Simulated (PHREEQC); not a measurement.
# Acid rinse or clean: speciation

Make-up at 20 °C: 0.14 mol HF and 0.0002 mol NaCl per kg of water. It is in equilibrium with CO2 at log p = -3.5 (atm). Otherwise closed; pH follows from the charge balance.

Model: ion-association model, phreeqc.dat, run in PHREEQC.

Each row changes one thing in this solution. This is a speciation only: nothing precipitates in the calculation.

| case | pH | ionic strength (mol/kgw) | HCO3- (mol/kgw) |
|---|---|---|---|
| as made | 1.94 | 0.0129 | 4.96e-10 |
| NaCl from 0.0002 to 0.0003 mol/kgw | 1.94 | 0.0131 | 4.96e-10 |
| temperature from 20 to 40 °C | 2.00 | 0.0111 | [?] |
| HF from 0.14 to 0.014 mol/kgw | [?] | 0.00324 | 1.90e-9 |
| HF left out | 5.64 | 0.000202 | 2.30e-6 |
| NaCl replaced by NaOH at the same molality | 1.94 | [?] | 5.00e-10 |
| NaCl left out | 1.94 | 0.0127 | 4.95e-10 |
| NaCl replaced by NaH2PO4 at the same molality | 1.94 | 0.0129 | [?] |

Question: What belongs in the gaps?

Answer: 
- temperature from 20 to 40 °C, HCO3- (mol/kgw): 4.23e-10
- HF from 0.14 to 0.014 mol/kgw, pH: 2.54
- NaCl replaced by NaOH at the same molality, ionic strength (mol/kgw): 0.0128
- NaCl replaced by NaH2PO4 at the same molality, HCO3- (mol/kgw): 4.98e-10

Complexes and solids missing from the database can't appear. At this temperature some constants are extrapolated from 25 °C, and those without enthalpy data are left unchanged.
